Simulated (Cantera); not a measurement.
Feed: 1 mol PbO, 0.91 mol CO, 10 mol N2, 5.7 mol CH4, at 1.30 bar.

Method: chemical equilibrium by Gibbs-energy minimisation in Cantera with the NASA 1993 tables (ideal gas, pure condensed phases). Candidate condensed phases: C, C6H6, C7H8, C8H18, H2O, Pb, PbO, PbO2, Pb3O4; 139 gas species. Kinetics and transport are ignored.

x: gas mole fraction; n: condensed amount in mol.

| T (°C) | x H2 | x N2 | x CO | x Pb | x HCN | x H | n C(graphite) | n Pb(l) |
|---|---|---|---|---|---|---|---|---|
| 1302 | 0.469 | 0.413 | 0.0788 | 0.0376 | ___ | 2.50e-5 | 4.67 | 0.0887 |
| 1352 | 0.468 | 0.411 | 0.0786 | 0.0411 | ___ | 4.23e-5 | 4.66 | 0 |
| 1402 | 0.468 | 0.411 | 0.0786 | 0.0411 | ___ | 6.96e-5 | 4.66 | 0 |
| 1452 | 0.467 | 0.411 | 0.0786 | 0.0411 | ___ | 0.000111 | 4.65 | 0 |
| 1502 | 0.467 | 0.410 | 0.0786 | 0.0411 | ___ | 0.000174 | 4.63 | 0 |
| 1552 | 0.467 | 0.410 | 0.0786 | 0.0411 | ___ | 0.000264 | 4.61 | 0 |
| 1602 | 0.466 | 0.409 | 0.0786 | 0.0411 | ___ | 0.000393 | 4.59 | 0 |
| 1652 | 0.466 | 0.409 | 0.0786 | 0.0411 | ___ | 0.000572 | 4.57 | 0 |
| 1702 | 0.465 | 0.408 | 0.0785 | 0.0411 | ___ | 0.000818 | 4.53 | 0 |
| 1752 | 0.464 | 0.407 | 0.0785 | 0.0411 | ___ | 0.00115 | 4.49 | 0 |
| 1802 | 0.463 | 0.407 | 0.0785 | 0.0411 | ___ | 0.00159 | 4.45 | 0 |

Problem. Some entries are withheld; supply them.

Solution. 
- 1302, x HCN: 0.000770
- 1352, x HCN: 0.00105
- 1402, x HCN: 0.00140
- 1452, x HCN: 0.00184
- 1502, x HCN: 0.00238
- 1552, x HCN: 0.00303
- 1602, x HCN: 0.00381
- 1652, x HCN: 0.00473
- 1702, x HCN: 0.00581
- 1752, x HCN: 0.00706
- 1802, x HCN: 0.00850
